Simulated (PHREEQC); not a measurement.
Leach liquor (model solution)

Make-up at 25 °C: 0.037 mol/kgw HCl, 8.6e-05 mol/kgw Al2(SO4)3 and 7.6e-05 mol/kgw Fe2(SO4)3. Closed to the air; pH follows from the charge balance.

Model: ion-association model, wateq4f.dat, run in PHREEQC.

Problem. Give the saturation index SI = log(IAP/K) of Fe(OH)3(a) (Fe(OH)3), Goethite (FeOOH), Hematite (Fe2O3), before anything precipitates. Which could form?

Solution. Fe(OH)3(a) -5.08; Goethite +0.81; Hematite +3.63. Supersaturated: Goethite, Hematite. (pH 1.50.)
